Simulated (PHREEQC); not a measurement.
# Buffer: an equilibrium model

Consider water at 20 °C with 0.085 mol NaHCO3, 7.9e-05 mol Na2HPO4 and 6.2e-05 mol NaCl per kg of water. Closed to the air; pH follows from the charge balance.

All values are PHREEQC results (ion-association model, wateq4f.dat), not measurements.

Question: Give the saturation index SI = log(IAP/K) of Natron (Na2CO3:10H2O), Nahcolite (NaHCO3), before anything precipitates. Which could form?

Answer: Natron -4.34; Nahcolite -1.78. All of them are undersaturated. (pH 8.10.)

H3PO4, which wateq4f.dat lacks, is added to it with the constant of phreeqc.dat.

A positive SI says that a solid can form, not how fast.
